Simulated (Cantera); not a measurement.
A Cantera script and its output.

```python
import numpy as np
import cantera as ct

gas = ct.Solution("gri30.yaml")
gas.TPX = 2200, 11000, {'CH4': 1, 'CO2': 0.57, 'H2': 0.36}
inlet = ct.Reservoir(gas, clone=True)

reactor = ct.IdealGasConstPressureReactor(gas, energy="off", clone=False)
exhaust = ct.Reservoir(gas, clone=True)
tau = [1.1, 0.51, 0.23, 0.11, 0.048, 0.022, 0.0099, 0.0045, 0.0021, 0.00094, 0.00043][0]
for a, b in ((inlet, reactor), (reactor, exhaust)):
    ct.MassFlowController(a, b, mdot=lambda t: reactor.mass / tau)
net = ct.ReactorNet([reactor])
show = ['CH4', 'CO2', 'H2', 'CH2', 'H2O2', 'O', 'CH2CO']

rows = []
print(f"{'tau/s':>10s}{'T/K':>9s}" + "".join(f"{s:>11s}" for s in show))
for tau in [1.1, 0.51, 0.23, 0.11, 0.048, 0.022, 0.0099, 0.0045, 0.0021, 0.00094, 0.00043]:
    net.initial_time = 0.0
    net.advance(30 * tau)
    before = gas.X
    net.advance(40 * tau)
    drift = np.max(np.abs(gas.X - before) / (gas.X + 1e-9))
    rows.append([gas.T, *gas[show].X, drift])
    print(f"{tau:10.3e}{gas.T:9.1f}" + "".join(f"{x:11.3e}" for x in gas[show].X))
```

It prints:

```
     tau/s      T/K        CH4        CO2         H2        CH2       H2O2          O      CH2CO
 1.100e+00   2200.0  1.045e-03  1.896e-04  6.008e-01  1.081e-05  1.040e-14  3.219e-08  1.288e-06
 5.100e-01   2200.0  1.674e-03  4.318e-04  5.992e-01  1.490e-05  4.740e-14  6.353e-08  2.603e-06
 2.300e-01   2200.0  2.791e-03  1.009e-03  5.952e-01  2.025e-05  2.151e-13  1.209e-07  5.591e-06
 1.100e-01   2200.0  4.519e-03  2.146e-03  5.873e-01  2.631e-05  7.819e-13  2.014e-07  1.141e-05
 4.800e-02   2200.0  7.726e-03  4.696e-03  5.709e-01  3.458e-05  2.739e-12  3.133e-07  2.457e-05
 2.200e-02   2200.0  1.264e-02  9.183e-03  5.471e-01  4.402e-05  7.035e-12  4.106e-07  4.684e-05
 9.900e-03   2200.0  2.079e-02  1.759e-02  5.166e-01  5.525e-05  1.417e-11  4.675e-07  7.984e-05
 4.500e-03   2200.0  3.425e-02  3.334e-02  4.866e-01  6.678e-05  2.109e-11  4.597e-07  1.125e-04
 2.100e-03   2200.0  5.634e-02  6.107e-02  4.649e-01  7.632e-05  2.277e-11  3.943e-07  1.249e-04
 9.400e-04   2200.0  9.542e-02  1.068e-01  4.491e-01  8.292e-05  1.776e-11  2.917e-07  1.059e-04
 4.300e-04   2200.0  1.547e-01  1.609e-01  4.258e-01  8.610e-05  1.053e-11  1.940e-07  6.843e-05
```

Detailed kinetics in Cantera: GRI-Mech 3.0 (53 species, 325 reactions). GRI-Mech 3.0 stops at C3 and has no aromatics, soot or wall deposition, so with more carbon than oxygen in the feed, carbon stays in small species such as C2H2 where larger ones or solid carbon would form.
